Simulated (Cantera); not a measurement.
Cantera with NASA thermochemical tables; ideal gases at 1 bar, condensed phases pure. Values are per mole of reaction as written; species without (g) are pure solids or liquids, kept so even where they would boil at 1 bar.

O2(g) + 2 CuF2(g) ⇌ 2 CuO + 2 F2(g), with ΔH° = 221.8 kJ and ΔS° = -248.4 J/K at 300 K.

How far is the shortcut ΔG° ≈ ΔH°(300 K) − T·ΔS°(300 K) from the full temperature-dependent value at 473, 573, 673, 773, 873, 973, 1073, 1173 K?


```
T (K)  shortcut (kJ)  full (kJ)  difference (kJ)  difference in log10 K
-----  -------------  ---------  ---------------  ---------------------
473            339.3      338.2              1.0                  -0.11
573            364.1      361.6              2.5                  -0.23
673            389.0      384.5              4.5                  -0.35
773            413.8      406.8              7.0                  -0.47
873            438.6      428.8              9.9                  -0.59
973            463.5      450.3             13.2                  -0.71
1073           488.3      471.5             16.8                  -0.82
1173           513.2      492.3             20.8                  -0.93
```
The shortcut ignores the heat-capacity change of the reaction.
